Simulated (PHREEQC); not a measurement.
0.3 mol of Quartz (SiO2) reacts with 1 kg of water at 40 °C by the database's rate law, with 2.6 m² per mol, salt factor 1. Oxygen is held at 0.21 atm. CO2 from the air is kept out. No other solid was allowed to form.

Base run: PHREEQC, ion-association model, phreeqc.dat. Each further column changes one thing. The table gives dissolved Si (mol/kgw).

```csv
time (s),base,surface area ten times larger,temperature from 40 to 55 °C
8000,7.22e-10,7.22e-9,3.50e-9
12700,1.15e-9,1.15e-8,5.56e-9
31800,2.87e-9,2.87e-8,1.39e-8
50500,4.55e-9,4.55e-8,2.21e-8
80000,7.22e-9,7.21e-8,3.50e-8
201000,1.81e-8,1.81e-7,8.80e-8
318000,2.87e-8,2.86e-7,1.39e-7
800000,7.21e-8,7.20e-7,3.50e-7
1270000,1.14e-7,1.14e-6,5.55e-7
2010000,1.81e-7,1.80e-6,8.78e-7
5050000,4.55e-7,4.49e-6,2.20e-6
8000000,7.20e-7,7.06e-6,3.48e-6
```

Constants without temperature data keep their 25 °C values here.
